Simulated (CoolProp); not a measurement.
A single-stage vapour-compression cycle with the fluid: evaporating at 213.15 K (dew point), condensing at 242.15 K (bubble point), superheat 5 K, subcooling 5 K, compressor efficiency 0.65, no pressure losses. The same conditions are run with several fluids, on thermodynamics alone (safety and materials aside).

The numbers come from the reference Helmholtz-energy equation of state of each fluid (CHF3 (R23): Penoncello 2003; R1234ze(E): Thol 2016; ethane: Bücker 2006; propylene: Lemmon 2013; R115: Lemmon 2016; carbonyl sulfide: Lemmon 2006) in CoolProp.

| fluid | cooling COP | pressure ratio | discharge temperature (K) | refrigerating effect (kJ/kg) | volumetric capacity (kJ/m³) |
|---|---|---|---|---|---|
| CHF3 (R23) | 4.17 | 3.12 | … | 192 | 2510 |
| R1234ze(E) | 4.44 | 5.21 | … | 192 | 136 |
| ethane | 4.21 | 2.73 | 283.1 | 390 | … |
| propylene | 4.39 | 3.66 | 287.8 | … | 535 |
| R115 | 4.39 | 4.01 | 261.1 | 114 | 355 |
| carbonyl sulfide | 4.29 | 3.63 | … | 290 | 614 |

Task: Complete the blanks.

Result: 
- CHF3 (R23), discharge temperature (K): 290.7
- R1234ze(E), discharge temperature (K): 274.1
- ethane, volumetric capacity (kJ/m³): 2660
- propylene, refrigerating effect (kJ/kg): 406
- carbonyl sulfide, discharge temperature (K): 321.5
